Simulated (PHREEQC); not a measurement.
PHREEQC input (ion-association model, phreeqc.dat):

```
SOLUTION 1
  temp 20
  units mol/kgw
  pH 7 charge
  F 0.0011723
  N(-3) 1.3e-06
  Si 0.00019
END
```

Output (species under 1e-10 mol/kgw left out):

```
Initial solution 1.

-----------------------------Solution composition------------------------------

	Elements           Molality       Moles

	F                 1.172e-03   1.172e-03
	N(-3)             1.300e-06   1.300e-06
	Si                1.900e-04   1.900e-04

----------------------------Description of solution----------------------------

                                       pH  =   3.208      Charge balance
                                       pe  =   4.000
    Specific Conductance (µS/cm,  20°C)  = 223
                        Density (g/cm³)  =   0.99823
                               Volume (L)  =   1.00182
                        Activity of water  =   1.000
                 Ionic strength (mol/kgw)  =   6.412e-04
                       Mass of water (kg)  =   1.000e+00
                 Total alkalinity (eq/kg)  =  -1.171e-03
                       Temperature (°C)  =  20.00
                  Electrical balance (eq)  =  -2.094e-14
 Percent error, 100*(Cat-|An|)/(Cat+|An|)  =  -0.00
                               Iterations  =   9
                                  Total H  = 1.110143e+02
                                  Total O  = 5.550696e+01

----------------------------Distribution of species----------------------------

                                               Log       Log       Log    mole V
   Species          Molality    Activity  Molality  Activity     Gamma  cm³/mol

   H+              6.360e-04   6.188e-04    -3.197    -3.208    -0.012      0.00
   H2O             5.551e+01   1.000e+00     1.744    -0.000     0.000     18.05
F             1.172e-03
   F-              6.285e-04   6.107e-04    -3.202    -3.214    -0.012     -1.39
   HF              5.184e-04   5.185e-04    -3.285    -3.285     0.000     12.26
   SiF6-2          3.835e-06   3.425e-06    -5.416    -5.465    -0.049     42.20
   HF2-            1.199e-06   1.165e-06    -5.921    -5.934    -0.012     21.80
N(-3)         1.300e-06
   NH4+            1.300e-06   1.263e-06    -5.886    -5.899    -0.013     17.79
Si            1.900e-04
   H4SiO4          1.862e-04   1.862e-04    -3.730    -3.730     0.000     52.53
   SiF6-2          3.835e-06   3.425e-06    -5.416    -5.465    -0.049     42.20

------------------------------Saturation indices-------------------------------

  Phase               SI** log IAP   log K(293 K,   1 atm)

  Chalcedony       -0.12     -3.73   -3.61  SiO2
  H2(g)           -14.46    -17.54   -3.09  H2
  H2O(g)           -1.63     -0.00    1.63  H2O
  NH3(g)          -13.99    -12.09    1.90  NH3
  O2(g)           -56.08    -58.93   -2.85  O2
  Quartz            0.33     -3.73   -4.06  SiO2
  SiO2(a)          -0.98     -3.73   -2.75  SiO2

**For a gas, SI = log10(fugacity). Fugacity = pressure * phi / 1 atm.
  For ideal gases, phi = 1.
```

No solid was allowed to form. The solution is supersaturated, for example in Quartz (slow to form), so a real one may precipitate; this is no full list. Complexes and solids missing from the database can't appear. SiF6-2 is the database's only silicon fluoride. Rows of some solids may be left out of the saturation table. The pe isn't typed and stays at its default of 4, so the indices of metals, sulfur and redox gases mean little.
